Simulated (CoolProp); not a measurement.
A simple Rankine cycle with 1-butene: condensing at 293.15 K, boiler at 2.31 MPa, turbine inlet 392 K, turbine efficiency 0.6, pump efficiency 0.7, no recuperator. Each further row changes one setting.

Model: reference Helmholtz-energy equation of state, Lemmon 2005, in CoolProp. It is a short technical equation, of lower accuracy than the large ones.

```tsv
case	thermal efficiency (%)	net work (kJ/kg)	heat in (kJ/kg)	turbine exit temperature (K)	volume ratio over the turbine
as stated	10.8	[?]	473	[?]	10.8
turbine inlet 412 K	11.0	[?]	525	[?]	[?]
condensing temperature 285.15 K	[?]	57.5	491	321.5	14.0
boiler pressure 1.62 MPa	[?]	48.7	[?]	344.6	6.75
turbine efficiency 0.5	8.8	41.7	473	332.1	11.0
```

Task: Fill in the missing entries.

Result: 
- as stated, net work (kJ/kg): 51.1
- as stated, turbine exit temperature (K): 326.6
- turbine inlet 412 K, net work (kJ/kg): 57.7
- turbine inlet 412 K, turbine exit temperature (K): 352.6
- turbine inlet 412 K, volume ratio over the turbine: 10.1
- condensing temperature 285.15 K, thermal efficiency (%): 11.7
- boiler pressure 1.62 MPa, thermal efficiency (%): 9.7
- boiler pressure 1.62 MPa, heat in (kJ/kg): 501
